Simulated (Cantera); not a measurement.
A Cantera script and its output.

```python
import numpy as np
import cantera as ct

gas = ct.Solution("gri30.yaml")
gas.TP = 300, 35000
flame = ct.CounterflowDiffusionFlame(gas, width=0.02)
flame.fuel_inlet.X, flame.fuel_inlet.T = {'C2H4': 1, 'N2': 1.3}, 348
flame.oxidizer_inlet.X, flame.oxidizer_inlet.T = {'O2': 0.2, 'N2': 0.8}, 450
flame.set_refine_criteria(ratio=3, slope=0.12, curve=0.24, prune=0.03)
show = ['OH', 'H', 'NO', 'CO', 'C2H2']

rows = []
print(f"{'mdot':>8s}{'a_max':>10s}{'a_mean':>10s}{'Tmax/K':>9s}" + "".join(f"{s:>11s}" for s in show) + "   (peak mole fractions)")
for i, mdot in enumerate([0.087, 0.11, 0.13, 0.16, 0.19, 0.24, 0.29, 0.36, 0.43, 0.53]):  # kg/m2/s on the oxidiser side
    flame.oxidizer_inlet.mdot, flame.fuel_inlet.mdot = mdot, 1.3 * mdot
    flame.solve(loglevel=0, auto=(i == 0))
    if flame.T.max() < max(348, 450) + 100:
        print(f"{mdot:8.3g}  no burning solution found from the previous one")
        break
    dT = np.abs(np.gradient(flame.T, flame.grid))
    rows.append([flame.strain_rate("max"), flame.strain_rate("mean"), flame.T.max(),
                 *(flame.X[gas.species_index(s)].max() for s in show), max(dT[0], dT[-1]) / dT.max()])
    print(f"{mdot:8.3g}{rows[-1][0]:10.1f}{rows[-1][1]:10.1f}{rows[-1][2]:9.1f}" + "".join(f"{x:11.3e}" for x in rows[-1][3:-1]))
```

It prints:

```
    mdot     a_max    a_mean   Tmax/K         OH          H         NO         CO       C2H2   (peak mole fractions)
   0.087     186.7      32.8   1941.4  5.988e-03  6.510e-03  2.257e-04  7.278e-02  5.480e-02
    0.11     228.1      41.5   1927.1  5.824e-03  6.652e-03  2.101e-04  7.240e-02  5.384e-02
    0.13     263.5      49.0   1916.8  5.728e-03  6.755e-03  1.986e-04  7.226e-02  5.310e-02
    0.16     315.5      60.4   1903.4  5.580e-03  6.856e-03  1.832e-04  7.224e-02  5.205e-02
    0.19     366.6      71.7   1893.1  5.469e-03  6.934e-03  1.704e-04  7.243e-02  5.123e-02
    0.24     450.3      90.5   1877.0  5.285e-03  7.008e-03  1.516e-04  7.286e-02  4.971e-02
    0.29     531.8     109.4   1862.3  5.114e-03  7.036e-03  1.356e-04  7.349e-02  4.820e-02
    0.36     643.0     135.8   1842.9  4.879e-03  7.015e-03  1.162e-04  7.455e-02  4.612e-02
    0.43     751.7     162.2   1825.1  4.660e-03  6.955e-03  1.000e-04  7.576e-02  4.416e-02
    0.53     902.6     199.9   1801.5  4.370e-03  6.812e-03  8.090e-05  7.765e-02  4.139e-02
```

Computed with Cantera and GRI-Mech 3.0 (53 species, 325 reactions). GRI-Mech 3.0 was tuned for natural gas; its chemistry of ethylene as a main component is partial and can be far from experiment. GRI-Mech 3.0 has no aromatics or soot, which form on the fuel side of real flames. The maximum strain rate includes the flame's own expansion and is several times the mean.
